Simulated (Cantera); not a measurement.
Source: NASA polynomial tables (part measured, part estimated), evaluated in Cantera. Values are per mole of reaction as written; species without (g) are pure solids or liquids, kept so even where they would boil at 1 bar. TiN, TiC: taken at fixed stoichiometry.

NO(g) + TiC → TiN + O(g) + C

```tsv
T (K)	ΔH° (kJ)	ΔS° (J/K)	ΔG° (kJ)	log10 K
1523	15.1	-24.8	52.9	-1.81
1623	16.2	-24.1	55.4	-1.78
1723	___	___	___	___
1823	___	___	___	___
1923	19.4	-22.3	62.3	-1.69
2023	___	___	___	___
2123	21.6	-21.2	66.7	-1.64
2223	22.7	-20.7	68.8	-1.62
2323	___	___	___	___
```

Q: Fill in the missing entries.

A: 
- 1723, ΔH° (kJ): 17.3
- 1723, ΔS° (J/K): -23.5
- 1723, ΔG° (kJ): 57.7
- 1723, log10 K: -1.75
- 1823, ΔH° (kJ): 18.3
- 1823, ΔS° (J/K): -22.9
- 1823, ΔG° (kJ): 60.1
- 1823, log10 K: -1.72
- 2023, ΔH° (kJ): 20.5
- 2023, ΔS° (J/K): -21.8
- 2023, ΔG° (kJ): 64.5
- 2023, log10 K: -1.67
- 2323, ΔH° (kJ): 23.7
- 2323, ΔS° (J/K): -20.3
- 2323, ΔG° (kJ): 70.8
- 2323, log10 K: -1.59
